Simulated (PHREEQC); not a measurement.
Part of a PHREEQC output (ion-association model, phreeqc.dat) (species under 1e-09 mol/kgw left out):

```
Initial solution 1.

-----------------------------Solution composition------------------------------

	Elements           Molality       Moles

	Ca                2.288e-02   2.288e-02
	Cl                2.268e-02   2.268e-02
	Cu(2)             1.179e-03   1.179e-03
	K                 7.468e-04   7.468e-04
	Mg                3.550e-03   3.550e-03
	Na                1.566e-02   1.566e-02
	S(6)              2.384e-02   2.384e-02
	Zn                1.357e-04   1.357e-04

----------------------------Description of solution----------------------------

                                       pH  =   2.910
                                       pe  =   8.400
    Specific Conductance (µS/cm,  25°C)  = 5868
                        Density (g/cm³)  =   1.00123
                               Volume (L)  =   1.00334
                        Activity of water  =   0.999
                 Ionic strength (mol/kgw)  =   8.864e-02
                       Mass of water (kg)  =   1.000e+00
                 Total alkalinity (eq/kg)  =  -2.395e-03
                       Temperature (°C)  =  25.00
                  Electrical balance (eq)  =   3.933e-03
 Percent error, 100*(Cat-|An|)/(Cat+|An|)  =   3.60
                               Iterations  =   6
                                  Total H  = 1.110148e+02
                                  Total O  = 5.560157e+01

----------------------------Distribution of species----------------------------

                                               Log       Log       Log    mole V
   Species          Molality    Activity  Molality  Activity     Gamma  cm³/mol

   H+              1.482e-03   1.230e-03    -2.829    -2.910    -0.081      0.00
   H2O             5.551e+01   9.986e-01     1.744    -0.001     0.000     18.07
Ca            2.288e-02
   Ca+2            1.638e-02   6.622e-03    -1.786    -2.179    -0.393    -17.47
   CaSO4           6.433e-03   6.566e-03    -2.192    -2.183     0.009      7.50
   CaHSO4+         6.738e-05   5.310e-05    -4.171    -4.275    -0.103     (0)
Cl            2.268e-02
   Cl-             2.266e-02   1.756e-02    -1.645    -1.755    -0.111     18.32
   CuCl+           1.995e-05   1.552e-05    -4.700    -4.809    -0.109      0.92
   ZnCl+           2.034e-06   1.582e-06    -5.692    -5.801    -0.109    -14.04
   CuCl2           1.434e-07   1.464e-07    -6.843    -6.835     0.009     31.02
   ZnCl2           2.851e-08   2.910e-08    -7.545    -7.536     0.009    102.03
Cu(2)         1.179e-03
   Cu+2            7.924e-04   3.282e-04    -3.101    -3.484    -0.383    -25.98
   CuSO4           3.661e-04   3.737e-04    -3.436    -3.428     0.009     13.09
   CuCl+           1.995e-05   1.552e-05    -4.700    -4.809    -0.109      0.92
   CuCl2           1.434e-07   1.464e-07    -6.843    -6.835     0.009     31.02
   CuOH+           3.426e-09   2.664e-09    -8.465    -8.574    -0.109     (0)
K             7.468e-04
   K+              7.194e-04   5.561e-04    -3.143    -3.255    -0.112      9.23
   KSO4-           2.739e-05   2.179e-05    -4.562    -4.662    -0.099     34.36
Mg            3.550e-03
   Mg+2            2.309e-03   9.687e-04    -2.637    -3.014    -0.377    -21.17
   MgSO4           1.241e-03   1.266e-03    -2.906    -2.897     0.009      5.84
Na            1.566e-02
   Na+             1.524e-02   1.207e-02    -1.817    -1.918    -0.101     -1.12
   NaSO4-          4.239e-04   3.372e-04    -3.373    -3.472    -0.099     16.14
S(6)          2.384e-02
   SO4-2           1.438e-02   5.576e-03    -1.842    -2.254    -0.411     15.52
   CaSO4           6.433e-03   6.566e-03    -2.192    -2.183     0.009      7.50
   MgSO4           1.241e-03   1.266e-03    -2.906    -2.897     0.009      5.84
   HSO4-           8.463e-04   6.669e-04    -3.072    -3.176    -0.103     40.52
   NaSO4-          4.239e-04   3.372e-04    -3.373    -3.472    -0.099     16.14
   CuSO4           3.661e-04   3.737e-04    -3.436    -3.428     0.009     13.09
   CaHSO4+         6.738e-05   5.310e-05    -4.171    -4.275    -0.103     (0)
   ZnSO4           4.286e-05   4.375e-05    -4.368    -4.359     0.009     21.71
   KSO4-           2.739e-05   2.179e-05    -4.562    -4.662    -0.099     34.36
   Zn(SO4)2-2      5.141e-06   1.983e-06    -5.289    -5.703    -0.414    -11.48
Zn            1.357e-04
   Zn+2            8.562e-05   3.347e-05    -4.067    -4.475    -0.408    -24.71
   ZnSO4           4.286e-05   4.375e-05    -4.368    -4.359     0.009     21.71
   Zn(SO4)2-2      5.141e-06   1.983e-06    -5.289    -5.703    -0.414    -11.48
   ZnCl+           2.034e-06   1.582e-06    -5.692    -5.801    -0.109    -14.04
   ZnCl2           2.851e-08   2.910e-08    -7.545    -7.536     0.009    102.03

------------------------------Saturation indices-------------------------------

  Phase               SI** log IAP   log K(298 K,   1 atm)

  Gypsum            0.15     -4.43   -4.58  CaSO4:2H2O
  H2(g)           -22.67    -25.77   -3.10  H2
  H2O(g)           -1.50     -0.00    1.50  H2O
  Halite           -5.24     -3.67    1.57  NaCl
  O2(g)           -37.95    -40.84   -2.89  O2
  Sylvite          -5.91     -5.01    0.90  KCl
  Zn(OH)2(e)      -10.16      1.34   11.50  Zn(OH)2

**For a gas, SI = log10(fugacity). Fugacity = pressure * phi / 1 atm.
  For ideal gases, phi = 1.
```

### Question
What share of the Ca does its main species hold, and what mean charge does dissolved Ca carry?

### Answer
Ca+2 holds 72 % of the Ca; over all its species the charge per Ca is 1.43.

This is a speciation only: nothing precipitates in the calculation. The solution is supersaturated, for example in Gypsum, so a real one may precipitate; this is no full list. Species that the database lacks are ignored. Rows of some solids may be left out of the saturation table.
